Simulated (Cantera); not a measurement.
Reactions in the system Cl-Li-N-O

Standard-state values (1 bar) from the NASA 1993 polynomials, evaluated with Cantera. Values are per mole of reaction as written; species without (g) are pure solids or liquids, kept so even where they would boil at 1 bar.

N2(g) + Li2O = 2 Li(g) + N2O(g)

```tsv
T (K)	ΔH° (kJ)	ΔS° (J/K)	ΔG° (kJ)	log10 K
823	992.3	256.5	781.2	-49.58
923	990.4	254.3	755.7	-42.76
1023	987.9	252.2	729.9	-37.27
1123	985.5	250.0	704.8	-32.78
1223	982.9	247.8	679.9	-29.04
1323	980.2	245.6	655.3	-25.87
1423	977.3	243.5	630.8	-23.16
1523	974.2	241.4	606.6	-20.80
1623	971.1	239.4	582.5	-18.75
1723	967.9	237.5	558.7	-16.94
1823	964.6	235.6	535.0	-15.33
```

2 LiCl + NO2(g) = NO(g) + 2 Cl(g) + Li2O

```tsv
T (K)	ΔH° (kJ)	ΔS° (J/K)	ΔG° (kJ)	log10 K	condensed phases
823	513.9	214.0	337.8	-21.44	LiCl(s), Li2O(s)
923	472.6	167.3	318.2	-18.01	LiCl(l), Li2O(s)
1023	471.3	165.4	302.0	-15.42	LiCl(l), Li2O(s)
1123	469.9	164.2	285.5	-13.28	LiCl(l), Li2O(s)
1223	469.0	163.4	269.2	-11.50	LiCl(l), Li2O(s)
1323	468.4	162.9	252.9	-9.98	LiCl(l), Li2O(s)
1423	468.1	162.7	236.6	-8.68	LiCl(l), Li2O(s)
1523	468.1	162.7	220.3	-7.56	LiCl(l), Li2O(s)
1623	468.4	162.9	204.0	-6.57	LiCl(l), Li2O(s)
1723	468.9	163.2	187.7	-5.69	LiCl(l), Li2O(s)
1823	469.7	163.7	171.4	-4.91	LiCl(l), Li2O(s)
```
